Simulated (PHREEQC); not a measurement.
# Reverse-osmosis permeate (model solution)

Model water analysis in mg/L, 58 °C, pH 5.61, pe 8.2:

```json
[
 {"constituent": "Na", "mg/L": "5.63"},
 {"constituent": "K", "mg/L": "0.139"},
 {"constituent": "Ca", "mg/L": "3.8"},
 {"constituent": "Mg", "mg/L": "0.354"},
 {"constituent": "Cl", "mg/L": "2.94"},
 {"constituent": "S(6) as SO4", "mg/L": "17.1"},
 {"constituent": "Alkalinity as HCO3", "mg/L": "1.72"},
 {"constituent": "Pb", "mg/L": "0.0781"},
 {"constituent": "Ba", "mg/L": "0.0134"}
]
```

Cl is adjusted to close the charge balance.
Valence states are taken as typed.

All values are PHREEQC results (ion-association model, phreeqc.dat), not measurements.

Each row changes one thing in this solution. No solid was allowed to form.

```tsv
case	CO2 (mol/kgw)	CaSO4 (mol/kgw)	MgSO4 (mol/kgw)	Pb+2 (mol/kgw)	Ba+2 (mol/kgw)	HSO4- (mol/kgw)	SI of Barite (BaSO4)	SI of Pb(OH)2 (Pb(OH)2)
as made	0.000142	2.74e-6	9.21e-7	3.36e-7	9.14e-8	8.41e-8	-1.32	-2.44
pH from 5.61 to 6.61 at the same alkalinity	1.29e-5	2.74e-6	?	?	9.14e-8	8.41e-9	-1.32	-0.50
temperature from 58 to 90 °C at the same typed pH	0.000174	?	1.57e-6	3.35e-7	9.14e-8	2.03e-7	-1.44	-1.63
Ba from 0.0134 to 0.0268 mg/L	0.000142	2.74e-6	9.21e-7	3.36e-7	?	8.41e-8	-1.02	-2.44
```

Q: Complete the blanks.

A: 
- pH from 5.61 to 6.61 at the same alkalinity, MgSO4 (mol/kgw): 9.22e-7
- pH from 5.61 to 6.61 at the same alkalinity, Pb+2 (mol/kgw): 2.92e-7
- temperature from 58 to 90 °C at the same typed pH, CaSO4 (mol/kgw): 3.17e-6
- Ba from 0.0134 to 0.0268 mg/L, Ba+2 (mol/kgw): 1.83e-7

Constants without temperature data keep their 25 °C values here.
